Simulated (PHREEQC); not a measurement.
Part of a PHREEQC output (ion-association model, wateq4f.dat) (species under 1e-09 mol/kgw left out):

```
Initial solution 1.

-----------------------------Solution composition------------------------------

	Elements           Molality       Moles

	Ca                3.900e-03   3.900e-03
	Mg                1.400e-01   1.400e-01
	Na                3.800e-03   3.800e-03
	S(6)              1.458e-01   1.458e-01

----------------------------Description of solution----------------------------

                                       pH  =   7.007      Charge balance
                                       pe  =   4.000
                        Activity of water  =   0.996
                 Ionic strength (mol/kgw)  =   3.046e-01
                       Mass of water (kg)  =   1.000e+00
                 Total alkalinity (eq/kg)  =  -1.377e-16
                       Temperature (°C)  =  10.00
                  Electrical balance (eq)  =  -1.132e-12
 Percent error, 100*(Cat-|An|)/(Cat+|An|)  =  -0.00
                               Iterations  =   8
                                  Total H  = 1.110124e+02
                                  Total O  = 5.608942e+01

----------------------------Distribution of species----------------------------

                                               Log       Log       Log    mole V
   Species          Molality    Activity  Molality  Activity     Gamma  cm³/mol

   H+              1.253e-07   9.841e-08    -6.902    -7.007    -0.105      0.00
   OH-             4.366e-08   2.961e-08    -7.360    -7.529    -0.169     (0)
   H2O             5.551e+01   9.962e-01     1.744    -0.002     0.000     18.02
Ca            3.900e-03
   Ca+2            2.017e-03   5.977e-04    -2.695    -3.223    -0.528     (0)
   CaSO4           1.883e-03   2.020e-03    -2.725    -2.695     0.030     (0)
   CaOH+           1.361e-09   1.004e-09    -8.866    -8.998    -0.132     (0)
   CaHSO4+         1.346e-09   9.939e-10    -8.871    -9.003    -0.132     (0)
Mg            1.400e-01
   Mg+2            7.287e-02   2.351e-02    -1.137    -1.629    -0.491     (0)
   MgSO4           6.713e-02   7.200e-02    -1.173    -1.143     0.030     (0)
   MgOH+           2.778e-07   2.075e-07    -6.556    -6.683    -0.127     (0)
Na            3.800e-03
   Na+             3.488e-03   2.545e-03    -2.457    -2.594    -0.137     (0)
   NaSO4-          3.122e-04   2.265e-04    -3.506    -3.645    -0.139     (0)
S(6)          1.458e-01
   SO4-2           7.648e-02   1.963e-02    -1.116    -1.707    -0.591     (0)
   MgSO4           6.713e-02   7.200e-02    -1.173    -1.143     0.030     (0)
   CaSO4           1.883e-03   2.020e-03    -2.725    -2.695     0.030     (0)
   NaSO4-          3.122e-04   2.265e-04    -3.506    -3.645    -0.139     (0)
   HSO4-           1.962e-07   1.383e-07    -6.707    -6.859    -0.152     (0)
   CaHSO4+         1.346e-09   9.939e-10    -8.871    -9.003    -0.132     (0)

------------------------------Saturation indices-------------------------------

  Phase               SI** log IAP   log K(283 K,   1 atm)

  Brucite          -5.51     12.38   17.89  Mg(OH)2
  Epsomite         -1.10     -3.35   -2.25  MgSO4:7H2O
  Gypsum           -0.34     -4.93   -4.59  CaSO4:2H2O
  H2(g)           -22.01    -25.10   -3.08  H2
  H2O(g)           -1.92     -0.00    1.92  H2O
  Mirabilite       -5.06     -6.91   -1.85  Na2SO4:10H2O
  O2(g)           -44.52    -47.29   -2.77  O2
  Portlandite     -13.22     10.79   24.00  Ca(OH)2
  Thenardite       -6.74     -6.90   -0.16  Na2SO4

**For a gas, SI = log10(fugacity). Fugacity = pressure * phi / 1 atm.
  For ideal gases, phi = 1.
```

Problem. What share of the Mg does its main species hold, and what mean charge does dissolved Mg carry?

Solution. Mg+2 holds 52 % of the Mg; over all its species the charge per Mg is 1.04.

This is a speciation only: nothing precipitates in the calculation. At this temperature some constants are extrapolated from 25 °C, and those without enthalpy data are left unchanged. Rows of some solids may be left out of the saturation table. The pe isn't typed and stays at its default of 4, so the indices of metals, sulfur and redox gases mean little. Solids whose constants lack an enthalpy keep their 25 °C log K in the table.
